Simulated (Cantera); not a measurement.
Standard-state values (1 bar) from the NASA 1993 polynomials, evaluated with Cantera. Values are per mole of reaction as written; species without (g) are pure solids or liquids, kept so even where they would boil at 1 bar.

Between 300 and 1323 K, where is each reaction favourable under standard conditions?
- 2 CrO₃(g) + 2 CrN → N₂(g) + 2 Cr₂O₃


- 2 CrO₃(g) + 2 CrN → N₂(g) + 2 Cr₂O₃: ΔG° is -1373 kJ at 300 K and -1141 kJ at 1323 K; it stays negative (K > 1). ΔH° is -1423 kJ and ΔS° -214 J/K at 1323 K.
